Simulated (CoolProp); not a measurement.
The fluid at 293.15 K and 3.47 MPa flows at 8.7 m/s in a round tube of 10 mm bore and 0.25 µm roughness, fully developed (64/Re and Nu = 3.66 if laminar; Colebrook and Gnielinski if turbulent). The same conditions are run with several fluids, on thermodynamics alone (safety and materials aside).

Computed with CoolProp (reference Helmholtz-energy equation of state of each fluid (R22: Kamei 1995; R1234ze(E): Thol 2016; ethylbenzene: Zhou 2012; n-nonane: Lemmon 2006; C3F8 (R218): Lemmon 2006)).

### Question
Rank R22, R1234ze(E), ethylbenzene, n-nonane, C3F8 (R218) by Reynolds number, highest first.

### Answer
R22 (753000), C3F8 (R218) (600000), R1234ze(E) (490000), ethylbenzene (114000), n-nonane (86500)

| fluid | Darcy friction factor | pressure drop (Pa/m) | heat-transfer coefficient (W/(m² K)) | mass flow (kg/h) |
|---|---|---|---|---|
| R22 | 0.0127 | 58700 | 16000 | 3010 |
| R1234ze(E) | 0.0136 | 61200 | 13800 | 2940 |
| ethylbenzene | 0.0177 | 58100 | 9670 | 2140 |
| n-nonane | 0.0187 | 50900 | 8680 | 1770 |
| C3F8 (R218) | 0.0131 | 69000 | 11500 | 3420 |

Transport values come from each fluid's own correlations; those of R22, R1234ze(E), ethylbenzene, C3F8 (R218) are estimates that may be off by 10 % or more.
